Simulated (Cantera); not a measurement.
Input (Python, Cantera) and output of one run.

```python
import numpy as np
import cantera as ct

gas_names = [...]  # 95 gases of nasa_gas.yaml made of C, F, H
cond_names = """
    C(gr) C6H6(L) C7H8(L) C8H18(L),n-octa
""".split()


# ... load() reads the species with a 1 bar reference pressure and builds the phases ...
atoms = {
    'CF4': {'C': 1, 'F': 4},
    'H2': {'H': 2},
}
top_T = {'C(gr)': 4500}  # K; cautious upper limits of use, not melting points


# ... equilibrate(T, P, feed) seeds the gas with the atoms and calls Mixture.equilibrate('TP', solver="vcs", rtol=1e-11, max_steps=5000) ...
results = []
feed = {'CF4': 1, 'H2': 0.1}  # mol
T = 2548  # K
for P in [1, 4.2, 18, 75, 320, 1300, 5600, 24000, 100000]:
    mix = equilibrate(T, P, feed)
    results.append((T, P, feed, dict(zip(mix.species_names, mix.species_moles))))
    x = sorted(zip(gas.X, gas.species_names), reverse=True)
    print(f"T = {T:g} K  P = {P:g} Pa  gas = {mix.phase_moles(0):.4g} mol")
    print("   x: " + "  ".join(f"{s} {v:.3e}" for v, s in x if v > 1e-05))
    print("   condensed (mol): " + ("  ".join(f"{mix.phase(i).name} {mix.phase_moles(i):.4g}"
          for i in range(1, mix.n_phases) if mix.phase_moles(i) > 1e-12) or "none"))
```

Output:

```
T = 2548 K  P = 1 Pa  gas = 4.419 mol
   x: F 8.429e-01  C3 5.381e-02  HF 3.568e-02  CF 2.559e-02  C 2.558e-02  H 9.566e-03  C2 6.220e-03  CF2 4.674e-04  C5 1.272e-04  C4 3.247e-05
   condensed (mol): none
T = 2548 K  P = 4.2 Pa  gas = 4.144 mol
   x: F 8.812e-01  HF 4.548e-02  CF 3.326e-02  C3 2.462e-02  C 7.570e-03  H 2.777e-03  CF2 2.667e-03  C2 2.289e-03  C5 8.993e-05  C4 1.846e-05
   condensed (mol): C(gr) 0.4926
T = 2548 K  P = 18 Pa  gas = 3.988 mol
   x: F 8.961e-01  HF 4.946e-02  CF 3.382e-02  CF2 1.182e-02  C3 5.744e-03  C 1.766e-03  H 6.929e-04  C2 5.340e-04  C5 2.098e-05
   condensed (mol): C(gr) 0.7375
T = 2548 K  P = 75 Pa  gas = 3.831 mol
   x: F 8.670e-01  HF 5.203e-02  CF2 4.610e-02  CF 3.272e-02  C3 1.378e-03  C 4.239e-04  H 1.808e-04  C2 1.282e-04  CF3 6.015e-05  CF4 1.092e-05
   condensed (mol): C(gr) 0.6792
T = 2548 K  P = 320 Pa  gas = 3.467 mol
   x: F 7.605e-01  CF2 1.514e-01  HF 5.764e-02  CF 2.870e-02  CF3 7.392e-04  CF4 5.023e-04  C3 3.231e-04  C 9.936e-05  H 5.352e-05  C2 3.004e-05  C2F2 1.878e-05
   condensed (mol): C(gr) 0.3674
T = 2548 K  P = 1300 Pa  gas = 2.979 mol
   x: F 5.973e-01  CF2 3.025e-01  HF 6.711e-02  CF 1.798e-02  CF4 1.022e-02  CF3 4.714e-03  C3 4.034e-05  C2F2 2.993e-05  H 1.953e-05  C 1.950e-05
   condensed (mol): none
T = 2548 K  P = 5600 Pa  gas = 2.395 mol
   x: F 4.989e-01  CF2 2.766e-01  CF4 1.209e-01  HF 8.351e-02  CF3 1.551e-02  CF 4.569e-03
   condensed (mol): none
T = 2548 K  P = 24000 Pa  gas = 1.632 mol
   x: CF4 4.081e-01  F 2.649e-01  CF2 1.802e-01  HF 1.225e-01  CF3 2.299e-02  CF 1.308e-03  C2F4 1.137e-05
   condensed (mol): none
T = 2548 K  P = 100000 Pa  gas = 1.332 mol
   x: CF4 6.156e-01  HF 1.502e-01  CF2 1.125e-01  F 9.882e-02  CF3 2.231e-02  CF 5.255e-04  C2F4 1.846e-05
   condensed (mol): none
```

These are equilibrium values from Cantera (NASA tables, ideal gas, pure condensed phases), not measurements of a reactor. The tables' values for C2F4 are old estimates; treat these amounts as uncertain. Gases not in the tables: C2F6 and larger saturated fluorocarbons.
